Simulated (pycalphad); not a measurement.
CALPHAD calculation (pycalphad, COST 507 light-alloy database (1999)), 1 atm. No gas phase is included, though pure Mg would boil below 1650 K. The data set is of 1999 and partly superseded. Diffusion is slow at the low end, where real alloys seldom reach equilibrium.

**Question.** How does the equilibrium phase assembly of Mg-12.74Si-0.6Cu (at.%) change on cooling from 1650 K to 350 K?

**Answer.** 
| T (K) | phases above | phases below |
|---|---|---|
| 1201.4 | LIQUID | LIQUID + MG2SI |
| 904.8 | LIQUID + MG2SI | HCP_A3 + LIQUID + MG2SI |
| 751.5 | HCP_A3 + LIQUID + MG2SI | CUMG2 + HCP_A3 + MG2SI |
Changes were sought between steps of 25 K, so a narrower field can be missed.

Database names, with the compositions (at.%) that they take in these runs: MG2SI: Mg 67 Si 33; CUMG2: Mg 67 Cu 33. HCP_A3 is hcp.
